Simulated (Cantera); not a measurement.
Cantera with NASA thermochemical tables; ideal gases at 1 bar, condensed phases pure. Values are per mole of reaction as written; species without (g) are pure solids or liquids, kept so even where they would boil at 1 bar. NbO: taken at fixed stoichiometry.

Question: Between 625 and 825 K, where is each reaction favourable under standard conditions?
- H2O(g) + NbO2(g) = H2O2(g) + NbO
- 3 NbO2(g) = O3(g) + 3 NbO

Answer: 
- H2O(g) + NbO2(g) = H2O2(g) + NbO: ΔG° is -2 kJ at 625 K and 32 kJ at 825 K; it changes sign between 625 and 675 K. ΔH° is -108 kJ and ΔS° -171 J/K at 825 K.
- 3 NbO2(g) = O3(g) + 3 NbO: ΔG° is -246 kJ at 625 K and -163 kJ at 825 K; it stays negative (K > 1). ΔH° is -499 kJ and ΔS° -407 J/K at 825 K.
